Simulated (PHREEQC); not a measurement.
Consider water at 25 °C with 0.02 mol/kgw HF, 5.5e-05 mol/kgw KF and 0.01 mol/kgw H2SiF6. Closed to the air; pH follows from the charge balance.

The numbers come from PHREEQC with the ion-association model, phreeqc.dat.

Question: Give the saturation index SI = log(IAP/K) of Quartz (SiO2), SiO2(a) (SiO2), Chalcedony (SiO2), before anything precipitates. Which could form?

Answer: Quartz -2.61; SiO2(a) -3.88; Chalcedony -3.04. All of them are undersaturated. (pH 1.74.)

SiF6-2 is the database's only silicon fluoride.

A positive SI says that a solid can form, not how fast.
